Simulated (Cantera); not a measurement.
An adiabatic, constant-pressure homogeneous reactor starts with C2H4 : O2 : N2 = 1 : 1.88 : 7.05 (molar parts), equivalence ratio 1.6, at 1350 K and 2.30 bar. Integrator tolerance rtol = 1e-08.

Cantera simulation using GRI-Mech 3.0 (53 species, 325 reactions); the numbers are that mechanism's predictions, not measurements. GRI-Mech 3.0 was tuned for natural gas; its chemistry of ethylene as a main component is partial and can be far from experiment.

Question: What does this change do: initial temperature 1350 to 1725 K?

Answer: 
```csv
quantity,before,after
time of steepest temperature rise,42.5 µs,6.86 µs
temperature at 2.00 s,2830 K,3002 K
equilibrium temperature,2830 K,3002 K
x(C2H4) at 2.00 s,<1e-12 (gas-phase equilibrium <1e-12),<1e-12 (gas-phase equilibrium <1e-12)
x(O2) at 2.00 s,0.000861 (gas-phase equilibrium 0.000861),0.00235 (gas-phase equilibrium 0.00235)
x(CO2) at 2.00 s,0.0365 (gas-phase equilibrium 0.0365),0.0316 (gas-phase equilibrium 0.0316)
x(CH4) at 2.00 s,1.40e-12 (gas-phase equilibrium 1.63e-12),<1e-12 (gas-phase equilibrium 1.12e-12)
x(C2H2) at 2.00 s,<1e-12 (gas-phase equilibrium <1e-12),<1e-12 (gas-phase equilibrium <1e-12)
x(H2O) at 2.00 s,0.108 (gas-phase equilibrium 0.108),0.0965 (gas-phase equilibrium 0.0965)
x(CH2O) at 2.00 s,7.82e-9 (gas-phase equilibrium 7.82e-9),8.01e-9 (gas-phase equilibrium 8.01e-9)
```
Above 3000 K some thermodynamic fits are extrapolated.
